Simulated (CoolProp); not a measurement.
The fluid at 426.98 K and 0.152 MPa is compressed adiabatically to 1.16 MPa with isentropic efficiency 0.85. The same conditions are run with several fluids, on thermodynamics alone (safety and materials aside).

Computed with CoolProp (reference Helmholtz-energy equation of state of each fluid (n-octane: Beckmüller 2019; R113: Marx 1992; diethyl ether: Thol 2014)).

Question: Rank n-octane, R113, diethyl ether by work (kJ/kg), highest first.

Answer: diethyl ether (115), n-octane (54.9), R113 (45.3)

| fluid | final temperature (K) | final phase | final density (kg/m³) |
|---|---|---|---|
| n-octane | 516.5 | two-phase, vapour fraction 0.353 | 108 |
| R113 | 494.4 | gas | 60.0 |
| diethyl ether | 488.8 | gas | 23.5 |
